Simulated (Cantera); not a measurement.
Ignition delay

Mixture: C2H4 : O2 : N2 = 1 : 3.8 : 14.3 (molar parts), at 12800 Torr, adiabatic and at constant pressure. Ignition delay is the time to a rise of 400 K.

Detailed kinetics in Cantera: GRI-Mech 3.0 (53 species, 325 reactions). GRI-Mech 3.0 was tuned for natural gas; its chemistry of ethylene as a main component is partial and can be far from experiment. The pressure lies above the range GRI-Mech 3.0 was tuned for (to about 10 atm).

```json
[
 {"T0 (K)": "1248", "delay (ms)": "0.367"},
 {"T0 (K)": "1323", "delay (ms)": "0.0778"},
 {"T0 (K)": "1398", "delay (ms)": "0.0196"},
 {"T0 (K)": "1473", "delay (ms)": "0.00669"},
 {"T0 (K)": "1548", "delay (ms)": "0.00337"},
 {"T0 (K)": "1623", "delay (ms)": "0.00211"},
 {"T0 (K)": "1698", "delay (ms)": "0.00147"},
 {"T0 (K)": "1773", "delay (ms)": "0.00110"},
 {"T0 (K)": "1848", "delay (ms)": "0.000859"}
]
```

The apparent activation energy between 1698 and 1848 K is 94 kJ/mol.
